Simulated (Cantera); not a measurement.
Cantera run:

```python
import numpy as np
import cantera as ct

gas_names = """
    Electron C C+ C- CCL CCL2 CCL3 CCL4 CH CH+ CHCL CHCL3 CH2 CH2CL2 CH3 CH3CL CH4 C2 C2+ C2- C2CL2
    C2CL4 C2CL6 C2H C2HCL C2H2,acetylene C2H2,vinylidene C2H3,vinyl C2H4 C2H5 C2H6 C3 C3H3,propargyl
    C3H4,allene C3H4,propyne C3H4,cyclo- C3H5,allyl C3H6,propylene C3H6,cyclo- C3H7,n-propyl
    C3H7,i-propyl C3H8 C4 C4H2 C4H4,1,3-cyclo- C4H6,butadiene C4H6,2-butyne C4H6,cyclo- C4H8,1-butene
    C4H8,cis2-buten C4H8,tr2-butene C4H8,isobutene C4H8,cyclo- C4H9,n-butyl C4H9,i-butyl C4H9,s-butyl
    C4H9,t-butyl C4H10,isobutane C4H10,n-butane C5 C5H6,1,3cyclo- C5H8,cyclo- C5H10,1-pentene
    C5H10,cyclo- C5H11,pentyl C5H11,t-pentyl C5H12,n-pentane C5H12,i-pentane CH3C(CH3)2CH3 C6H2
    C6H5,phenyl C6H6 C6H10,cyclo- C6H12,1-hexene C6H12,cyclo- C6H13,n-hexyl C7H7,benzyl C7H8
    C7H14,1-heptene C7H15,n-heptyl C7H16,n-heptane C8H8,styrene C8H10,ethylbenz C8H16,1-octene
    C8H17,n-octyl C8H18,isooctane C8H18,n-octane C9H19,n-nonyl C10H8,naphthale C10H21,n-decyl
    C12H9,o-bipheny C12H10,bipheny CL CL+ CL- CL2 H H+ H- HCL H2 H2+ H2- Si Si+ SiC SiC2 SiC4H12 SiCL
    SiCL2 SiCL3 SiCL4 SiH SiH+ SiHCL3 SiH2 SiH2CL2 SiH3 SiH3CL SiH4 Si2 Si2C Si3
""".split()
cond_names = """
    C(gr) C6H6(L) C7H8(L) C8H18(L),n-octa Si(cr) Si(L) SiC(b)
""".split()


def load(file, names, dense=False):
    # The tables refer to 1 bar. Condensed volumes are neglected.
    table = {s.name: s for s in ct.Species.list_from_file(file)}
    out = []
    for n in names:
        d = dict(table[n].input_data)
        d["thermo"] = dict(d["thermo"], **{"reference-pressure": 1e5})
        if dense:
            d["equation-of-state"] = {"model": "constant-volume", "density": "1e6 g/cm^3"}
        out.append(ct.Species.from_dict(d))
    return out


gas = ct.Solution(thermo="ideal-gas", species=load("nasa_gas.yaml", gas_names))
cond = {s.name: ct.Solution(thermo="fixed-stoichiometry", species=[s], name=s.name)
        for s in load("nasa_condensed.yaml", cond_names, dense=True)}
atoms = {
    'CCl4': {'C': 1, 'CL': 4},
    'Si': {'Si': 1},
    'H2': {'H': 2},
}
top_T = {'C(gr)': 4500, 'SiC(b)': 3050}  # K; cautious upper limits of use, not melting points


def equilibrate(T, P, feed):
    n = {}
    for name, mol in feed.items():
        for a, k in atoms[name].items():
            n[a] = n.get(a, 0.0) + k * mol
    gas.TPX = T, P, n
    mass = sum(n.values()) * gas.mean_molecular_weight
    gas.equilibrate("TP")
    valid = [c for c in cond.values() if c.min_temp <= T <= top_T.get(c.name, c.max_temp)]
    mix = ct.Mixture([(gas, mass / gas.mean_molecular_weight)] + [(c, 0.0) for c in valid])
    mix.T, mix.P = T, P
    mix.equilibrate("TP", solver="vcs", rtol=1e-11, max_steps=5000)
    return mix


results = []
feed = {'CCl4': 1, 'Si': 0.064, 'H2': 1.4}  # mol
P = 10000  # Pa
for T in [2500, 2750, 3000, 3250, 3500, 3750, 4000, 4250, 4500, 4750, 5000]:
    mix = equilibrate(T, P, feed)
    results.append((T, P, feed, dict(zip(mix.species_names, mix.species_moles))))

top = {s: max(r[3][s] / sum(r[3][g] for g in gas_names) for r in results) for s in gas_names}
cols = sorted((s for s in top if top[s] > 0.0001), key=lambda s: -top[s])[:7]
seen = [c for c in cond_names if any(r[3].get(c, 0) > 1e-12 for r in results)]
print("log10 of partial pressures in bar; condensed amounts in mol")
print(f"{'T/K':>10s}" + "".join(f"{s[:9]:>10s}" for s in cols + seen))
for T, P, feed, n in results:
    ng = sum(n[g] for g in gas_names)
    print(f"{T:10.4g}" + "".join(f"{np.log10(max(n[s] / ng * P / 1e5, 1e-99)):10.3f}" for s in cols)
          + "".join(f"{n.get(c, 0):10.4g}" for c in seen))
```

Output:

```
log10 of partial pressures in bar; condensed amounts in mol
       T/K       HCL        CL         H         C        H2        C3     SiCL2     C(gr)
      2500    -1.183    -1.519    -3.014    -6.779    -2.830    -6.304    -2.845    0.9978
      2750    -1.286    -1.421    -2.354    -5.423    -2.379    -4.773    -2.884    0.9817
      3000    -1.481    -1.326    -1.925    -4.295    -2.247    -3.506    -3.241    0.8677
      3250    -1.801    -1.286    -1.674    -3.342    -2.362    -2.441    -4.216   0.02849
      3500    -2.162    -1.271    -1.527    -2.842    -2.597    -2.477    -5.013         0
      3750    -2.558    -1.271    -1.468    -2.445    -2.938    -2.621    -5.815         0
      4000    -2.949    -1.279    -1.451    -2.158    -3.308    -2.930    -6.579         0
      4250    -3.309    -1.288    -1.450    -1.997    -3.661    -3.479    -7.277         0
      4500    -3.628    -1.292    -1.450    -1.933    -3.978    -4.204    -7.900         0
      4750    -3.910    -1.293    -1.450    -1.911    -4.261    -4.959    -8.457         0
      5000    -4.165    -1.294    -1.449    -1.903    -4.515    -5.673    -8.963         0
```

Cantera equilibrium calculation (NASA polynomials, part measured and part estimated; ideal gas, pure solids and liquids). The tables' values for SiCl, SiCl3, CCl are old estimates; treat these amounts as uncertain.
